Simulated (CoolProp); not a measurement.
Vapour-liquid equilibrium of R134a (1) + CF3OCH3 (HFE-143m) (2) at 2.03 MPa; x and y are mole fractions of (1).

Model: multi-fluid Helmholtz-energy mixture model, Tillner-Roth 1994 and Akasaka 2012; pair parameters Bell 2016, in CoolProp.

```json
[
 {"x": "0.05", "bubble temperature (°C)": "75.3", "y at the bubble point": "0.056", "dew temperature at overall composition x (°C)": "75.3", "liquid density (mol/L)": "8.820"},
 {"x": "0.125", "bubble temperature (°C)": "74.5", "y at the bubble point": "0.138", "dew temperature at overall composition x (°C)": "74.6", "liquid density (mol/L)": "8.900"},
 {"x": "0.2", "bubble temperature (°C)": "(withheld)", "y at the bubble point": "0.219", "dew temperature at overall composition x (°C)": "73.9", "liquid density (mol/L)": "8.981"},
 {"x": "0.275", "bubble temperature (°C)": "73.1", "y at the bubble point": "0.297", "dew temperature at overall composition x (°C)": "73.2", "liquid density (mol/L)": "9.061"},
 {"x": "0.35", "bubble temperature (°C)": "72.4", "y at the bubble point": "0.374", "dew temperature at overall composition x (°C)": "72.6", "liquid density (mol/L)": "9.142"},
 {"x": "0.425", "bubble temperature (°C)": "71.8", "y at the bubble point": "(withheld)", "dew temperature at overall composition x (°C)": "72.0", "liquid density (mol/L)": "(withheld)"},
 {"x": "0.5", "bubble temperature (°C)": "71.2", "y at the bubble point": "0.524", "dew temperature at overall composition x (°C)": "71.4", "liquid density (mol/L)": "9.306"},
 {"x": "0.575", "bubble temperature (°C)": "70.7", "y at the bubble point": "0.597", "dew temperature at overall composition x (°C)": "70.8", "liquid density (mol/L)": "9.389"},
 {"x": "0.65", "bubble temperature (°C)": "70.2", "y at the bubble point": "(withheld)", "dew temperature at overall composition x (°C)": "(withheld)", "liquid density (mol/L)": "(withheld)"},
 {"x": "0.725", "bubble temperature (°C)": "69.7", "y at the bubble point": "0.741", "dew temperature at overall composition x (°C)": "69.8", "liquid density (mol/L)": "9.557"},
 {"x": "0.8", "bubble temperature (°C)": "69.2", "y at the bubble point": "(withheld)", "dew temperature at overall composition x (°C)": "69.3", "liquid density (mol/L)": "(withheld)"},
 {"x": "0.875", "bubble temperature (°C)": "68.8", "y at the bubble point": "0.883", "dew temperature at overall composition x (°C)": "68.9", "liquid density (mol/L)": "9.728"},
 {"x": "0.95", "bubble temperature (°C)": "68.4", "y at the bubble point": "0.953", "dew temperature at overall composition x (°C)": "68.4", "liquid density (mol/L)": "9.816"}
]
```

What belongs in the gaps?


- 0.2, bubble temperature (°C): 73.7
- 0.425, y at the bubble point: 0.449
- 0.425, liquid density (mol/L): 9.224
- 0.65, y at the bubble point: 0.670
- 0.65, dew temperature at overall composition x (°C): 70.3
- 0.65, liquid density (mol/L): 9.473
- 0.8, y at the bubble point: 0.813
- 0.8, liquid density (mol/L): 9.642

No azeotrope shows between x = 0.05 and 0.95.

Pair parameters are fitted to limited data, so mixtures are less certain than the pure fluids.
